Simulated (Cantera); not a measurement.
# Dilute partial oxidation

An isothermal, constant-pressure homogeneous reactor starts with 2.90 % C2H6, 0.531 % O2, 96.6 % N2, at 1573 K and 1.00 bar.

Detailed kinetics in Cantera: GRI-Mech 3.0 (53 species, 325 reactions). GRI-Mech 3.0 stops at C3 and has no aromatics, soot or wall deposition, so with more carbon than oxygen in the feed, carbon stays in small species such as C2H2 where larger ones or solid carbon would form.

```json
[
 {"t (s)": "2.00e-5", "x C2H6": "0.0265", "x O2": "0.00526", "x C2H": "2.84e-10", "x H2O2": "4.16e-9", "x C2H2": "7.36e-6"},
 {"t (s)": "8.89e-5", "x C2H6": "0.0141", "x O2": "0.00464", "x C2H": "2.37e-8", "x H2O2": "2.38e-8", "x C2H2": "0.000888"},
 {"t (s)": "0.000395", "x C2H6": "0.000656", "x O2": "0.00221", "x C2H": "9.61e-8", "x H2O2": "1.47e-8", "x C2H2": "0.00987"},
 {"t (s)": "0.00175", "x C2H6": "4.22e-5", "x O2": "0.000803", "x C2H": "4.97e-8", "x H2O2": "1.94e-9", "x C2H2": "0.0184"},
 {"t (s)": "0.00780", "x C2H6": "1.04e-5", "x O2": "0.000248", "x C2H": "2.29e-8", "x H2O2": "3.57e-10", "x C2H2": "0.0208"},
 {"t (s)": "0.0346", "x C2H6": "3.24e-6", "x O2": "2.92e-5", "x C2H": "1.20e-8", "x H2O2": "3.63e-11", "x C2H2": "0.0210"},
 {"t (s)": "0.154", "x C2H6": "2.05e-6", "x O2": "3.17e-8", "x C2H": "1.08e-8", "x H2O2": "<1e-12", "x C2H2": "0.0214"},
 {"t (s)": "0.684", "x C2H6": "9.31e-7", "x O2": "<1e-12", "x C2H": "1.13e-8", "x H2O2": "<1e-12", "x C2H2": "0.0222"},
 {"t (s)": "3.04", "x C2H6": "2.31e-7", "x O2": "<1e-12", "x C2H": "1.17e-8", "x H2O2": "<1e-12", "x C2H2": "0.0226"},
 {"t (s)": "13.5", "x C2H6": "8.64e-8", "x O2": "<1e-12", "x C2H": "1.10e-8", "x H2O2": "<1e-12", "x C2H2": "0.0220"},
 {"t (s)": "60.0", "x C2H6": "5.26e-8", "x O2": "<1e-12", "x C2H": "1.07e-8", "x H2O2": "<1e-12", "x C2H2": "0.0217"}
]
```
x: mole fraction; the columns are a selection and need not sum to one.

Equilibrium at this temperature and pressure: C2H6 1.19e-8, O2 <1e-12, C2H 2.35e-9, H2O2 <1e-12, C2H2 0.00481 (gas phase only).
